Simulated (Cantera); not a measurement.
Standard-state values (1 bar) from the NASA 1993 polynomials, evaluated with Cantera. Values are per mole of reaction as written; species without (g) are pure solids or liquids, kept so even where they would boil at 1 bar.

**Question.** Between 1473 and 2473 K, where is each reaction favourable under standard conditions?
- 2 N2O(g) + 6 F2(g) + 2 B = 4 NF3(g) + B2O2(g)

**Answer.** 
- 2 N2O(g) + 6 F2(g) + 2 B = 4 NF3(g) + B2O2(g): ΔG° is -587 kJ at 1473 K and -215 kJ at 2473 K; it stays negative (K > 1). ΔH° is -1220 kJ and ΔS° -406 J/K at 2473 K.
